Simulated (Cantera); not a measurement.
A perfectly stirred reactor is fed with C₂H₆ : O₂ : N₂ = 1 : 7.45 : 28 (molar parts), equivalence ratio 0.47, at 0.701 atm; it is adiabatic with a 600 K inlet, and is followed from long to short residence time, starting on the burning branch (τ in s: 0.023, 0.011, 0.0049, 0.0023, 0.0011, 0.00049, 0.00023, 0.00011, 4.9e-05, 2.3e-05, 1.1e-05).

Computed with Cantera and GRI-Mech 3.0 (53 species, 325 reactions).

Task: Predict: blow-out, bracketed by the residence times tried; x(C₂H₆) at τ = 23.0 ms; x(O₂) at τ = 23.0 ms; x(NO₂) at τ = 23.0 ms; x(CH₂O) at τ = 23.0 ms; x(C₂H₂) at τ = 23.0 ms; x(C₂H₆) at τ = 0.490 ms; x(O₂) at τ = 0.490 ms; x(NO₂) at τ = 0.490 ms; x(CH₂O) at τ = 0.490 ms; x(C₂H₂) at τ = 0.490 ms.

Result: 
```
Quantity                                                                        Result
------------------------------------------------  ------------------------------------
blow-out, bracketed by the residence times tried  burning at 0.490 ms, out at 0.230 ms
x(C₂H₆) at τ = 23.0 ms                                                         4.62e-6
x(O₂) at τ = 23.0 ms                                                             0.107
x(NO₂) at τ = 23.0 ms                                                          1.11e-8
x(CH₂O) at τ = 23.0 ms                                                         1.81e-6
x(C₂H₂) at τ = 23.0 ms                                                         1.32e-6
x(C₂H₆) at τ = 0.490 ms                                                       0.000102
x(O₂) at τ = 0.490 ms                                                            0.113
x(NO₂) at τ = 0.490 ms                                                         1.57e-9
x(CH₂O) at τ = 0.490 ms                                                        5.79e-5
x(C₂H₂) at τ = 0.490 ms                                                        2.43e-6
```
